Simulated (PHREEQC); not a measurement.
Part of a PHREEQC output (ion-association model, wateq4f.dat) (species under 1e-09 mol/kgw left out):

```
Initial solution 1.

-----------------------------Solution composition------------------------------

	Elements           Molality       Moles

	C(4)              4.400e-01   4.400e-01
	Na                6.300e-01   6.300e-01

----------------------------Description of solution----------------------------

                                       pH  =   9.287      Charge balance
                                       pe  =   4.000
                        Activity of water  =   0.984
                 Ionic strength (mol/kgw)  =   5.391e-01
                       Mass of water (kg)  =   1.000e+00
                 Total alkalinity (eq/kg)  =   6.300e-01
                       Total CO2 (mol/kg)  =   4.400e-01
                       Temperature (°C)  =  25.00
                  Electrical balance (eq)  =  -9.127e-12
 Percent error, 100*(Cat-|An|)/(Cat+|An|)  =  -0.00
                               Iterations  =   7
                                  Total H  = 1.112622e+02
                                  Total O  = 5.682609e+01

----------------------------Distribution of species----------------------------

                                               Log       Log       Log    mole V
   Species          Molality    Activity  Molality  Activity     Gamma  cm³/mol

   OH-             3.044e-05   1.907e-05    -4.517    -4.720    -0.203     (0)
   H2O             5.551e+01   9.844e-01     1.744    -0.007     0.000     18.07
C(4)          4.400e-01
   HCO3-           2.239e-01   1.540e-01    -0.650    -0.813    -0.163     (0)
   NaCO3-          1.276e-01   8.776e-02    -0.894    -1.057    -0.163     (0)
   CO3-2           6.250e-02   1.397e-02    -1.204    -1.855    -0.651     (0)
   NaHCO3          2.579e-02   2.920e-02    -1.588    -1.535     0.054     (0)
   CO2             1.605e-04   1.817e-04    -3.795    -3.741     0.054     (0)
Na            6.300e-01
   Na+             4.766e-01   3.373e-01    -0.322    -0.472    -0.150     (0)
   NaCO3-          1.276e-01   8.776e-02    -0.894    -1.057    -0.163     (0)
   NaHCO3          2.579e-02   2.920e-02    -1.588    -1.535     0.054     (0)

------------------------------Saturation indices-------------------------------

  Phase               SI** log IAP   log K(298 K,   1 atm)

  CO2(g)           -2.27     -3.74   -1.47  CO2
  H2(g)           -26.57    -29.72   -3.15  H2
  H2O(g)           -1.52     -0.01    1.51  H2O
  Nahcolite        -0.74     -1.28   -0.55  NaHCO3
  Natron           -1.56     -2.87   -1.31  Na2CO3:10H2O
  O2(g)           -30.05    -32.95   -2.89  O2
  Thermonatrite    -2.93     -2.81    0.12  Na2CO3:H2O
  Trona            -3.30     -4.10   -0.80  NaHCO3:Na2CO3:2H2O

**For a gas, SI = log10(fugacity). Fugacity = pressure * phi / 1 atm.
  For ideal gases, phi = 1.
```

### Question
What share of the C does its main species hold, and what mean charge does dissolved C carry?

### Answer
HCO3- holds 51 % of the C; over all its species the charge per C is -1.08.

No solid was allowed to form. Complexes and solids missing from the database can't appear. Rows of some solids may be left out of the saturation table. The pe isn't typed and stays at its default of 4, so the indices of metals, sulfur and redox gases mean little.
